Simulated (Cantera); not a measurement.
An adiabatic, constant-volume homogeneous reactor starts with C2H4 : O2 : N2 = 1 : 4.23 : 22 (molar parts), at 1723 K and 42000 Pa. Integrator tolerance rtol = 1e-08.

Model: GRI-Mech 3.0 (53 species, 325 reactions), integrated in Cantera. GRI-Mech 3.0 was tuned for natural gas; its chemistry of ethylene as a main component is partial and can be far from experiment.

### Question
What does this change do: N2 22 to 11 parts?

### Answer
```
quantity                                                              before                                    after
---------------------------------  -----------------------------------------  ---------------------------------------
time of steepest temperature rise                                    46.7 µs                                  31.4 µs
temperature at 1.00 s                                                 2731 K                                   2939 K
equilibrium temperature                                               2731 K                                   2939 K
x(C2H4) at 1.00 s                      <1e-12 (gas-phase equilibrium <1e-12)    <1e-12 (gas-phase equilibrium <1e-12)
x(O2) at 1.00 s                        0.0449 (gas-phase equilibrium 0.0449)    0.0757 (gas-phase equilibrium 0.0757)
x(NO2) at 1.00 s                     4.19e-6 (gas-phase equilibrium 4.19e-6)  7.51e-6 (gas-phase equilibrium 7.51e-6)
x(HCN) at 1.00 s                   2.41e-10 (gas-phase equilibrium 2.41e-10)  1.23e-9 (gas-phase equilibrium 1.23e-9)
x(C2H6) at 1.00 s                      <1e-12 (gas-phase equilibrium <1e-12)    <1e-12 (gas-phase equilibrium <1e-12)
x(CO) at 1.00 s                        0.0280 (gas-phase equilibrium 0.0280)    0.0600 (gas-phase equilibrium 0.0600)
```

### Question
What does this change do: pressure from 42000 Pa to 53000 Pa?

### Answer
```json
[
 {"quantity": "time of steepest temperature rise", "before": "46.7 µs", "after": "37.2 µs"},
 {"quantity": "temperature at 1.00 s", "before": "2731 K", "after": "2748 K"},
 {"quantity": "equilibrium temperature", "before": "2731 K", "after": "2748 K"},
 {"quantity": "x(C2H4) at 1.00 s", "before": "<1e-12 (gas-phase equilibrium <1e-12)", "after": "<1e-12 (gas-phase equilibrium <1e-12)"},
 {"quantity": "x(O2) at 1.00 s", "before": "0.0449 (gas-phase equilibrium 0.0449)", "after": "0.0446 (gas-phase equilibrium 0.0446)"},
 {"quantity": "x(NO2) at 1.00 s", "before": "4.19e-6 (gas-phase equilibrium 4.19e-6)", "after": "4.74e-6 (gas-phase equilibrium 4.74e-6)"},
 {"quantity": "x(HCN) at 1.00 s", "before": "2.41e-10 (gas-phase equilibrium 2.41e-10)", "after": "2.79e-10 (gas-phase equilibrium 2.79e-10)"},
 {"quantity": "x(C2H6) at 1.00 s", "before": "<1e-12 (gas-phase equilibrium <1e-12)", "after": "<1e-12 (gas-phase equilibrium <1e-12)"},
 {"quantity": "x(CO) at 1.00 s", "before": "0.0280 (gas-phase equilibrium 0.0280)", "after": "0.0273 (gas-phase equilibrium 0.0273)"}
]
```
